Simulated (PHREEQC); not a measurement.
PHREEQC input (ion-association model, wateq4f.dat):

```
SOLUTION 1
  temp 71
  units mol/kgw
  pH 7 charge
  S(-2) 0.019
  N(-3) 0.019
  Cl 0.06698
  Fe(2) 0.00049
  C(4) 1 CO2(g) -3.4
END
```

Output:

```
Initial solution 1.

-----------------------------Solution composition------------------------------

	Elements           Molality       Moles

	C(4)              5.514e-06   5.514e-06  Equilibrium with CO2(g)
	Cl                6.698e-02   6.698e-02
	Fe(2)             4.900e-04   4.900e-04
	N(-3)             1.900e-02   1.900e-02
	S(-2)             1.900e-02   1.900e-02

----------------------------Description of solution----------------------------

                                       pH  =   1.409      Charge balance
                                       pe  =   4.000
                        Activity of water  =   0.997
                 Ionic strength (mol/kgw)  =   6.743e-02
                       Mass of water (kg)  =   1.000e+00
                 Total alkalinity (eq/kg)  =  -4.700e-02
                       Total CO2 (mol/kg)  =   5.514e-06
                       Temperature (°C)  =  71.00
                  Electrical balance (eq)  =   5.914e-13
 Percent error, 100*(Cat-|An|)/(Cat+|An|)  =   0.00
                               Iterations  =  23
                                  Total H  = 1.111734e+02
                                  Total O  = 5.550623e+01

----------------------------Distribution of species----------------------------

                                               Log       Log       Log    mole V
   Species          Molality    Activity  Molality  Activity     Gamma  cm³/mol

   H+              4.700e-02   3.898e-02    -1.328    -1.409    -0.081      0.00
   OH-             5.347e-12   4.139e-12   -11.272   -11.383    -0.111     (0)
   H2O             5.551e+01   9.974e-01     1.744    -0.001     0.000     18.44
C(4)          5.514e-06
   CO2             5.514e-06   5.600e-06    -5.259    -5.252     0.007     (0)
   HCO3-           8.791e-11   7.004e-11   -10.056   -10.155    -0.099     (0)
   FeHCO3+         1.747e-12   1.375e-12   -11.758   -11.862    -0.104     (0)
   FeCO3           6.217e-19   6.314e-19   -18.206   -18.200     0.007     (0)
   CO3-2           3.327e-19   1.341e-19   -18.478   -18.873    -0.395     (0)
Cl            6.698e-02
   Cl-             6.696e-02   5.195e-02    -1.174    -1.284    -0.110     (0)
   FeCl+           1.777e-05   1.408e-05    -4.750    -4.851    -0.101     (0)
Fe(2)         4.900e-04
   Fe+2            4.722e-04   1.963e-04    -3.326    -3.707    -0.381     (0)
   FeCl+           1.777e-05   1.408e-05    -4.750    -4.851    -0.101     (0)
   Fe(HS)2         3.070e-09   3.118e-09    -8.513    -8.506     0.007     (0)
   FeOH+           3.939e-11   3.121e-11   -10.405   -10.506    -0.101     (0)
   FeHCO3+         1.747e-12   1.375e-12   -11.758   -11.862    -0.104     (0)
   Fe(HS)3-        5.759e-14   4.533e-14   -13.240   -13.344    -0.104     (0)
   FeCO3           6.217e-19   6.314e-19   -18.206   -18.200     0.007     (0)
   Fe(OH)2         2.143e-19   2.176e-19   -18.669   -18.662     0.007     (0)
   Fe(OH)3-        3.863e-28   3.061e-28   -27.413   -27.514    -0.101     (0)
H(0)          1.424e-14
   H2              7.120e-15   7.232e-15   -14.147   -14.141     0.007     (0)
N(-3)         1.900e-02
   NH4+            1.900e-02   1.495e-02    -1.721    -1.825    -0.104     (0)
   NH3             3.587e-09   3.587e-09    -8.445    -8.445     0.000     (0)
O(0)          0.000e+00
   O2              0.000e+00   0.000e+00   -51.246   -51.240     0.007     (0)
S(-2)         1.900e-02
   H2S             1.900e-02   1.930e-02    -1.721    -1.715     0.007     (0)
   HS-             1.725e-07   1.335e-07    -6.763    -6.875    -0.111     (0)
   Fe(HS)2         3.070e-09   3.118e-09    -8.513    -8.506     0.007     (0)
   Fe(HS)3-        5.759e-14   4.533e-14   -13.240   -13.344    -0.104     (0)
   S-2             1.609e-17   6.341e-18   -16.794   -17.198    -0.404     (0)

------------------------------Saturation indices-------------------------------

  Phase               SI** log IAP   log K(344 K,   1 atm)

  CO2(g)           -3.40     -5.25   -1.85  CO2
  FeS(ppt)         -5.26     -9.17   -3.92  FeS
  H2(g)           -10.82    -14.14   -3.32  H2
  H2O(g)           -0.48     -0.00    0.48  H2O
  H2S(g)           -0.27     -1.71   -1.44  H2S
  Mackinawite      -4.52     -9.17   -4.65  FeS
  NH3(g)           -9.41     -8.45    0.97  NH3
  O2(g)           -48.15    -51.24   -3.09  O2
  Pyrite           10.73     -6.64  -17.37  FeS2
  Siderite        -11.45    -22.58  -11.13  FeCO3
  Siderite(d)(3)  -12.13    -22.58  -10.45  FeCO3
  Sulfur            5.05     -9.20  -14.25  S

**For a gas, SI = log10(fugacity). Fugacity = pressure * phi / 1 atm.
  For ideal gases, phi = 1.
```

Precipitation was switched off in this run. Constants without temperature data keep their 25 °C values here. The polysulfide entries of wateq4f.dat were taken out for this run. Rows of some solids may be left out of the saturation table. The pe isn't typed and stays at its default of 4, so the indices of metals, sulfur and redox gases mean little. Solids whose constants lack an enthalpy keep their 25 °C log K in the table.
